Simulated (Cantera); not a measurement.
An adiabatic, constant-volume homogeneous reactor starts with C2H4 : O2 : N2 = 1 : 1.36 : 5.13 (molar parts), equivalence ratio 2.2, at 1050 K and 9.50 bar. Integrator tolerance rtol = 1e-08.

Model: GRI-Mech 3.0 (53 species, 325 reactions), integrated in Cantera. GRI-Mech 3.0 was tuned for natural gas; its chemistry of ethylene as a main component is partial and can be far from experiment.

```tsv
quantity	before	after
time of steepest temperature rise	29.0 ms	50.2 ms
temperature at 0.700 s	2778 K	2680 K
equilibrium temperature	2778 K	2680 K
x(C2H4) at 0.700 s	<1e-12 (gas-phase equilibrium <1e-12)	<1e-12 (gas-phase equilibrium <1e-12)
x(O2) at 0.700 s	2.47e-6 (gas-phase equilibrium 2.47e-6)	2.35e-5 (gas-phase equilibrium 2.35e-5)
x(NO2) at 0.700 s	1.35e-9 (gas-phase equilibrium 1.35e-9)	2.61e-9 (gas-phase equilibrium 2.61e-9)
x(CH2O) at 0.700 s	3.82e-7 (gas-phase equilibrium 3.82e-7)	1.71e-8 (gas-phase equilibrium 1.71e-8)
x(C2H) at 0.700 s	<1e-12 (gas-phase equilibrium <1e-12)	<1e-12 (gas-phase equilibrium <1e-12)
x(H2O2) at 0.700 s	6.85e-9 (gas-phase equilibrium 6.85e-9)	3.69e-9 (gas-phase equilibrium 3.69e-9)
x(H2O) at 0.700 s	0.0650 (gas-phase equilibrium 0.0650)	0.0626 (gas-phase equilibrium 0.0626)
```

Q: What was changed between the two runs?
(A) pressure from 9.50 bar to 0.460 bar
(B) C2H4 1 to 2.9 parts
(C) N2 5.13 to 6.8 parts
(D) pressure from 9.50 bar to 0.280 bar

A: A, pressure from 9.50 bar to 0.460 bar
